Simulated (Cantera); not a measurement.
What does this Cantera script print?

```python
import numpy as np
import cantera as ct

gas = ct.Solution("gri30.yaml")
gas.TPX = 1275, 101325, {'C2H4': 1, 'O2': 1.67, 'N2': 6.27}
reactor = ct.IdealGasReactor(gas, energy="on", clone=False)
net = ct.ReactorNet([reactor])
net.rtol, net.atol = 1e-08, 1e-16
show = ['C2H4', 'O2', 'CH2O', 'NO2', 'CH4', 'CO2']
times = np.geomspace(2e-06, 2, 10)

steps = ct.SolutionArray(gas, extra=["t"])
rows = []
print(f"{'t/s':>10s}{'T/K':>9s}{'P/Pa':>11s}" + "".join(f"{s:>11s}" for s in show))
for t in times:
    while net.time < t:
        t_next = net.step()
        steps.append(gas.state, t=t_next)
    rows.append([np.interp(t, steps.t, y) for y in (steps.T, steps.P, *steps(*show).X.T)])
    print(f"{t:10.3e}{rows[-1][0]:9.1f}{rows[-1][1]:11.4g}" + "".join(f"{x:11.3e}" for x in rows[-1][2:]))
rate = np.gradient(steps.T, steps.t)
print("integrator steps:", len(steps.t))
if steps.T.max() > steps.T[0] + 200:
    print(f"time of steepest temperature rise: {steps.t[rate.argmax()]:.4e} s")
gas.TPX = 1275, 101325, {'C2H4': 1, 'O2': 1.67, 'N2': 6.27}
gas.equilibrate("UV")
print(f"equilibrium (UV): T = {gas.T:.1f} K  " + "  ".join(f"{s} {gas[s].X[0]:.3e}" for s in show))
```

Output:

```
       t/s      T/K       P/Pa       C2H4         O2       CH2O        NO2        CH4        CO2
 2.000e-06   1275.0  1.013e+05  1.119e-01  1.868e-01  6.057e-12  2.866e-30  5.785e-14  5.593e-18
 9.283e-06   1275.0  1.013e+05  1.119e-01  1.868e-01  1.161e-10  4.236e-28  5.354e-12  6.653e-16
 4.309e-05   1275.0  1.013e+05  1.119e-01  1.868e-01  1.271e-08  2.625e-24  1.587e-09  2.469e-13
 2.000e-04   2981.9  2.776e+05  3.297e-18  6.826e-04  1.608e-08  5.801e-08  5.921e-12  2.454e-02
 9.283e-04   2967.0  2.765e+05  2.965e-18  6.690e-04  1.568e-08  1.245e-07  5.453e-12  2.424e-02
 4.309e-03   2967.0  2.765e+05  2.967e-18  6.685e-04  1.568e-08  1.253e-07  5.456e-12  2.424e-02
 2.000e-02   2967.0  2.765e+05  2.967e-18  6.685e-04  1.568e-08  1.253e-07  5.456e-12  2.424e-02
 9.283e-02   2967.0  2.765e+05  2.967e-18  6.685e-04  1.568e-08  1.253e-07  5.456e-12  2.424e-02
 4.309e-01   2967.0  2.765e+05  2.967e-18  6.685e-04  1.568e-08  1.253e-07  5.456e-12  2.424e-02
 2.000e+00   2967.0  2.765e+05  2.967e-18  6.685e-04  1.568e-08  1.253e-07  5.456e-12  2.424e-02
integrator steps: 1594
time of steepest temperature rise: 1.3800e-04 s
equilibrium (UV): T = 2967.0 K  C2H4 3.139e-18  O2 6.685e-04  CH2O 1.568e-08  NO2 1.253e-07  CH4 6.252e-12  CO2 2.424e-02
```

Computed with Cantera and GRI-Mech 3.0 (53 species, 325 reactions). GRI-Mech 3.0 was tuned for natural gas; its chemistry of ethylene as a main component is partial and can be far from experiment.
